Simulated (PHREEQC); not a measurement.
## Brackish or sea water

Synthetic water in mg/kgw, 20 °C, pH 7.12, pe 2:

```tsv
constituent	mg/kgw
Na	3150
K	249
Ca	78.5
Mg	541
Cl	5810
S(6) as SO4	1260
Alkalinity as HCO3	12.5
Sr	102
Br	129
Ba	2.75
```

Cl is adjusted to close the charge balance.
Valence states are taken as typed.

Computed with PHREEQC (ion-association model, phreeqc.dat).

This is a speciation only: nothing precipitates in the calculation.

### Question
Estimate the ionic strength.

### Answer
ionic strength 0.216 mol/kgw.

### Question
In which forms is Na present?

### Answer
Na+ 99 %, NaSO4- 1.1 % of the Na.

The solution is supersaturated, for example in Barite, Celestite, so a real one may precipitate; this is no full list. Species that the database lacks are ignored.
